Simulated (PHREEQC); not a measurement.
1.4 g of hydrous ferric oxide (600 m²/g; 0.2 weak and 0.005 strong sites per Fe, Dzombak-Morel constants, diffuse double layer) in 1 kg of water with 0.05 mol/kgw of an inert sodium salt and 0.00013 mol/kgw CdCl2, at 25 °C; the pH is set by adding NaOH or the inert anion's acid. O2 is buffered at 0.21 atm. The system is closed to CO2. Precipitation was switched off in this run.

The series has 17 steps of pH, from 3 to 9.

The numbers come from PHREEQC with the ion-association model, wateq4f.dat.

Q: Near which pH is half of the Cd sorbed, and on which side is more sorbed?

A: Near pH 6.3, with more sorbed at higher pH.

Species that the database lacks are ignored. The oxide is taken as insoluble; below pH 4 it would dissolve.
